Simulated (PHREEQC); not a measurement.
PHREEQC input (ion-association model, phreeqc.dat):

```
SOLUTION 1
  temp 50
  units mmol/kgw
  pH 7 charge
  Na 1.1
  P 85
  K 255
END
```

Output (species under 1e-12 mol/kgw left out):

```
Initial solution 1.

-----------------------------Solution composition------------------------------

	Elements           Molality       Moles

	K                 2.550e-01   2.550e-01
	Na                1.100e-03   1.100e-03
	P                 8.500e-02   8.500e-02

----------------------------Description of solution----------------------------

                                       pH  =  11.502      Charge balance
                                       pe  =   4.000
    Specific Conductance (µS/cm,  50°C)  = 36988
                        Density (g/cm³)  =   1.00475
                               Volume (L)  =   1.01374
                        Activity of water  =   0.994
                 Ionic strength (mol/kgw)  =   4.536e-01
                       Mass of water (kg)  =   1.000e+00
                 Total alkalinity (eq/kg)  =   1.711e-01
                       Temperature (°C)  =  50.00
                  Electrical balance (eq)  =   1.692e-11
 Percent error, 100*(Cat-|An|)/(Cat+|An|)  =   0.00
                               Iterations  =  11
                                  Total H  = 1.110664e+02
                                  Total O  = 5.587373e+01

----------------------------Distribution of species----------------------------

                                               Log       Log       Log    mole V
   Species          Molality    Activity  Molality  Activity     Gamma  cm³/mol

   OH-             2.751e-02   1.729e-02    -1.560    -1.762    -0.202     -2.54
   H+              4.142e-12   3.147e-12   -11.383   -11.502    -0.119      0.00
   H2O             5.551e+01   9.938e-01     1.744    -0.003     0.000     18.23
K             2.550e-01
   K+              2.527e-01   1.613e-01    -0.597    -0.792    -0.195     10.14
   KHPO4-          2.307e-03   1.586e-03    -2.637    -2.800    -0.163     38.12
Na            1.100e-03
   Na+             1.089e-03   7.694e-04    -2.963    -3.114    -0.151      0.19
   NaHPO4-         1.101e-05   7.564e-06    -4.958    -5.121    -0.163     76.67
P             8.500e-02
   PO4-3           5.859e-02   1.145e-03    -1.232    -2.941    -1.709    -19.74
   HPO4-2          2.409e-02   5.042e-03    -1.618    -2.297    -0.679      8.50
   KHPO4-          2.307e-03   1.586e-03    -2.637    -2.800    -0.163     38.12
   NaHPO4-         1.101e-05   7.564e-06    -4.958    -5.121    -0.163     76.67
   H2PO4-          3.268e-07   2.246e-07    -6.486    -6.649    -0.163     33.98

------------------------------Saturation indices-------------------------------

  Phase               SI** log IAP   log K(323 K,   1 atm)

  H2(g)           -31.12    -34.25   -3.14  H2
  H2O(g)           -0.92     -0.00    0.92  H2O
  O2(g)           -13.40    -16.43   -3.03  O2

**For a gas, SI = log10(fugacity). Fugacity = pressure * phi / 1 atm.
  For ideal gases, phi = 1.
```

This is a speciation only: nothing precipitates in the calculation. Constants without temperature data keep their 25 °C values here. Rows of some solids may be left out of the saturation table. The pe isn't typed and stays at its default of 4, so the indices of metals, sulfur and redox gases mean little. Solids whose constants lack an enthalpy keep their 25 °C log K in the table.
